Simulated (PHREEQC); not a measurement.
Consider water at 25 °C with 0.0057 mol HF, 0.00082 mol Na2SiF6, 0.0062 mol H3BO3 and 9.1e-05 mol HCl per kg of water. It is in equilibrium with CO2 at log p = -2 (atm). Otherwise closed; pH follows from the charge balance.

Equilibrium calculation in PHREEQC: ion-association model, phreeqc.dat.

Problem. Give the saturation index SI = log(IAP/K) of Quartz (SiO2), Chalcedony (SiO2), SiO2(a) (SiO2), before anything precipitates. Which could form?

Solution. Quartz +0.47; Chalcedony +0.04; SiO2(a) -0.80. Supersaturated: Quartz, Chalcedony. (pH 2.81.)

SiF6-2 is the database's only silicon fluoride. Real BF4- forms and hydrolyses slowly; the run takes it at equilibrium.
